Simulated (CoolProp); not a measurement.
A single-stage vapour-compression cycle with the fluid: evaporating at 274.15 K (dew point), condensing at 303.15 K (bubble point), superheat 2 K, subcooling 0 K, compressor efficiency 0.7, no pressure losses. The same conditions are run with several fluids, on thermodynamics alone (safety and materials aside).

Model: reference Helmholtz-energy equation of state of each fluid (R245ca: Zhou 2016; CH3F (R41): Lemmon 2006; R125: Lemmon 2005; sulfur hexafluoride: Guder 2009; R11: Jacobsen 1992; R1123: Akasaka 2020), in CoolProp.

```csv
fluid,cooling COP,pressure ratio,discharge temperature (K),refrigerating effect (kJ/kg),volumetric capacity (kJ/m³)
R245ca,5.92,3.39,312.5,180,382
CH3F (R41),4.63,2.05,335.1,248,10600
R125,5.14,2.27,311.5,95.5,4090
sulfur hexafluoride,4.30,2.06,310.0,51.5,5460
R11,6.09,3.00,324.9,165,423
R1123,5.06,2.15,319.1,126,6200
```
